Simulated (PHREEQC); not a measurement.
Solution A (0.011 mol/kgw H2SO4, 0.0016 mol/kgw ZnSO4 and 3.7e-05 mol/kgw KCl) is mixed with solution B (6.5 mmol/kgw H3AsO3, 0.28 mmol/kgw HCl and 0.044 mmol/kgw ZnSO4) at 25 °C; shares are by mass of water, 1 kg in all. The system is closed to oxygen. No CO2 enters from the air. Solids allowed: Zn(OH)2-e, Zn4(OH)6SO4, Zn5(OH)8Cl2, Arsenolite, Goslarite. Others were left out.

All values are PHREEQC results (ion-association model, wateq4f.dat), not measurements.

```tsv
share of solution B	pH	Zn+2 (mol/kgw)	SO4-2 (mol/kgw)	HSO4- (mol/kgw)
0	1.84	0.00108	0.00637	0.00568
0.05	1.86	0.00103	0.00616	0.00530
0.1	1.88	0.000985	0.00594	0.00492
0.15	1.90	?	?	0.00455
0.2	1.92	0.000890	0.00548	0.00419
0.3	1.97	0.000795	0.00500	0.00348
0.35	2.00	?	0.00475	0.00314
0.4	2.03	0.000698	0.00448	0.00280
0.45	2.06	0.000649	?	0.00248
0.5	2.09	0.000599	0.00393	0.00216
0.55	2.13	0.000549	?	0.00186
0.6	2.17	0.000499	0.00333	0.00156
0.65	2.22	0.000447	0.00301	0.00128
0.7	2.28	0.000395	0.00267	0.00102
0.8	2.42	0.000288	0.00194	0.000548
0.85	2.53	0.000232	0.00153	0.000350
0.9	2.67	0.000173	0.00109	0.000184
0.95	2.91	?	0.000599	6.18e-5
1	3.57	4.36e-5	4.26e-5	1.05e-6
```

Task: What belongs in the gaps?

Result: 
- 0.15, Zn+2 (mol/kgw): 0.000938
- 0.15, SO4-2 (mol/kgw): 0.00571
- 0.35, Zn+2 (mol/kgw): 0.000746
- 0.45, SO4-2 (mol/kgw): 0.00421
- 0.55, SO4-2 (mol/kgw): 0.00364
- 0.95, Zn+2 (mol/kgw): 0.000111
